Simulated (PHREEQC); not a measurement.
PHREEQC input (ion-association model, phreeqc.dat):

```
SOLUTION 1
  temp 63
  units mmol/kgw
  pH 7 charge
  Cl 22
  Ca 11
  F 0.16
  Na 0.16
  S(6) 6.2
  Mg 6.2
END
```

Output:

```
Initial solution 1.

-----------------------------Solution composition------------------------------

	Elements           Molality       Moles

	Ca                1.100e-02   1.100e-02
	Cl                2.200e-02   2.200e-02
	F                 1.600e-04   1.600e-04
	Mg                6.200e-03   6.200e-03
	Na                1.600e-04   1.600e-04
	S(6)              6.200e-03   6.200e-03

----------------------------Description of solution----------------------------

                                       pH  =   6.382      Charge balance
                                       pe  =   4.000
    Specific Conductance (µS/cm,  63°C)  = 6113
                        Density (g/cm³)  =   0.98336
                               Volume (L)  =   1.01893
                        Activity of water  =   0.999
                 Ionic strength (mol/kgw)  =   4.565e-02
                       Mass of water (kg)  =   1.000e+00
                 Total alkalinity (eq/kg)  =   5.669e-17
                       Temperature (°C)  =  63.00
                  Electrical balance (eq)  =  -1.178e-12
 Percent error, 100*(Cat-|An|)/(Cat+|An|)  =  -0.00
                               Iterations  =   5
                                  Total H  = 1.110124e+02
                                  Total O  = 5.553102e+01

----------------------------Distribution of species----------------------------

                                               Log       Log       Log    mole V
   Species          Molality    Activity  Molality  Activity     Gamma  cm³/mol

   H+              4.893e-07   4.151e-07    -6.310    -6.382    -0.071      0.00
   OH-             3.385e-07   2.727e-07    -6.470    -6.564    -0.094     -3.73
   H2O             5.551e+01   9.993e-01     1.744    -0.000     0.000     18.35
Ca            1.100e-02
   Ca+2            9.594e-03   4.402e-03    -2.018    -2.356    -0.338    -17.73
   CaSO4           1.406e-03   1.421e-03    -2.852    -2.847     0.005      8.42
   CaHSO4+         9.439e-09   7.686e-09    -8.025    -8.114    -0.089     (0)
   CaOH+           2.160e-09   1.759e-09    -8.666    -8.755    -0.089     (0)
Cl            2.200e-02
   Cl-             2.200e-02   1.778e-02    -1.658    -1.750    -0.092     18.22
F             1.600e-04
   F-              1.274e-04   1.026e-04    -3.895    -3.989    -0.094     -1.66
   MgF+            3.250e-05   2.649e-05    -4.488    -4.577    -0.089    -10.90
   HF              1.314e-07   1.328e-07    -6.881    -6.877     0.005     13.62
   NaF             7.583e-09   7.663e-09    -8.120    -8.116     0.005      8.20
   HF2-            7.357e-11   5.991e-11   -10.133   -10.223    -0.089     22.82
H(0)          1.726e-24
   H2              8.630e-25   8.721e-25   -24.064   -24.059     0.005     28.58
Mg            6.200e-03
   Mg+2            4.514e-03   2.122e-03    -2.345    -2.673    -0.328    -22.64
   MgSO4           1.653e-03   1.671e-03    -2.782    -2.777     0.005      6.77
   MgF+            3.250e-05   2.649e-05    -4.488    -4.577    -0.089    -10.90
   MgOH+           4.679e-07   3.891e-07    -6.330    -6.410    -0.080     (0)
Na            1.600e-04
   Na+             1.586e-04   1.298e-04    -3.800    -3.887    -0.087      0.03
   NaSO4-          1.380e-06   1.135e-06    -5.860    -5.945    -0.085     12.94
   NaF             7.583e-09   7.663e-09    -8.120    -8.116     0.005      8.20
   NaOH            3.502e-21   3.539e-21   -20.456   -20.451     0.005     (0)
O(0)          8.164e-34
   O2              4.082e-34   4.125e-34   -33.389   -33.385     0.005     32.51
S(6)          6.200e-03
   SO4-2           3.139e-03   1.410e-03    -2.503    -2.851    -0.348     16.90
   MgSO4           1.653e-03   1.671e-03    -2.782    -2.777     0.005      6.77
   CaSO4           1.406e-03   1.421e-03    -2.852    -2.847     0.005      8.42
   NaSO4-          1.380e-06   1.135e-06    -5.860    -5.945    -0.085     12.94
   HSO4-           1.783e-07   1.452e-07    -6.749    -6.838    -0.089     41.63
   CaHSO4+         9.439e-09   7.686e-09    -8.025    -8.114    -0.089     (0)

------------------------------Saturation indices-------------------------------

  Phase               SI** log IAP   log K(336 K,   1 atm)

  Fluorite         -0.05    -10.33  -10.29  CaF2
  Gypsum           -0.54     -5.21   -4.67  CaSO4:2H2O
  H2(g)           -20.92    -24.06   -3.14  H2
  H2O(g)           -0.65     -0.00    0.65  H2O
  Halite           -7.23     -5.64    1.60  NaCl
  O2(g)           -30.31    -33.38   -3.07  O2

**For a gas, SI = log10(fugacity). Fugacity = pressure * phi / 1 atm.
  For ideal gases, phi = 1.
```

Precipitation was switched off in this run. At this temperature some constants are extrapolated from 25 °C, and those without enthalpy data are left unchanged. Rows of some solids may be left out of the saturation table. The pe isn't typed and stays at its default of 4, so the indices of metals, sulfur and redox gases mean little. Solids whose constants lack an enthalpy keep their 25 °C log K in the table.
